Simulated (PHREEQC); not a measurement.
**Acid mine or pickling water**

Synthetic water in mg/kgw, 20 °C, pH 2.92, pe 9.3: Na 1630; K 191; Ca 309; Mg 103; Cl 695; S(6) as SO4 3950; Ba 2.75; Mn(2) 9.01.

Cl is adjusted to close the charge balance.
Valence states are taken as typed.

Equilibrium calculation in PHREEQC: ion-association model, phreeqc.dat.

No solid was allowed to form.

Task: Predict the ionic strength, density, specific conductance.

Result: ionic strength 0.125 mol/kgw; density 1.004 g/cm³; specific conductance 7800 µS/cm.

Task: In which forms is Mn present?

Result: Mn+2 60 %, MnSO4 38 %, MnCl+ 1.9 % of the Mn.

Examples of supersaturated solids here: Barite. Others may be too. Species that the database lacks are ignored.
